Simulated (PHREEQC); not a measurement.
**Acid mine or pickling water: an equilibrium model**

Synthetic water in mg/kgw, 25 °C, pH 2.26, pe 12:

```
constituent  mg/kgw
-----------  ------
Na             11.1
K              2.02
Ca              159
Mg             7.46
Cl              126
S(6) as SO4     791
Cu(2)          2.95
Br             2.24
N(5) as NO3    0.66
```

Valence states are taken as typed.

All values are PHREEQC results (ion-association model, wateq4f.dat), not measurements.

Q: Give the saturation index SI = log(IAP/K) of Epsomite (MgSO4:7H2O), Chalcanthite (CuSO4:5H2O), Gypsum (CaSO4:2H2O), before anything precipitates. Which could form?

A: Epsomite -4.29; Chalcanthite -4.59; Gypsum -0.72. All of them are undersaturated. (pH 2.26.)
